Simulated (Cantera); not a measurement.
Reactions in the system C-Cl-H-Pb

Cantera with NASA thermochemical tables; ideal gases at 1 bar, condensed phases pure. Values are per mole of reaction as written; species without (g) are pure solids or liquids, kept so even where they would boil at 1 bar.

PbCl₂ + 2 CH₃(g) + 4 CCl₄(g) = 6 CHCl₃(g) + Pb

```json
[
 {"T (K)": "300", "ΔH° (kJ)": "-168.8", "ΔS° (J/K)": "74.0", "ΔG° (kJ)": "-191.0", "log10 K": "33.26", "condensed phases": "PbCl₂(s), Pb(s)"},
 {"T (K)": "700", "ΔH° (kJ)": "-183.5", "ΔS° (J/K)": "38.7", "ΔG° (kJ)": "-210.6", "log10 K": "15.71", "condensed phases": "PbCl₂(s), Pb(l)"},
 {"T (K)": "900", "ΔH° (kJ)": "-214.2", "ΔS° (J/K)": "-0.6", "ΔG° (kJ)": "-213.7", "log10 K": "12.40", "condensed phases": "PbCl₂(l), Pb(l)"},
 {"T (K)": "1100", "ΔH° (kJ)": "-223.5", "ΔS° (J/K)": "-9.9", "ΔG° (kJ)": "-212.6", "log10 K": "10.09", "condensed phases": "PbCl₂(l), Pb(l)"},
 {"T (K)": "1300", "ΔH° (kJ)": "-232.2", "ΔS° (J/K)": "-17.2", "ΔG° (kJ)": "-209.9", "log10 K": "8.43", "condensed phases": "PbCl₂(l), Pb(l)"},
 {"T (K)": "1500", "ΔH° (kJ)": "-240.4", "ΔS° (J/K)": "-23.1", "ΔG° (kJ)": "-205.8", "log10 K": "7.17", "condensed phases": "PbCl₂(l), Pb(l)"}
]
```
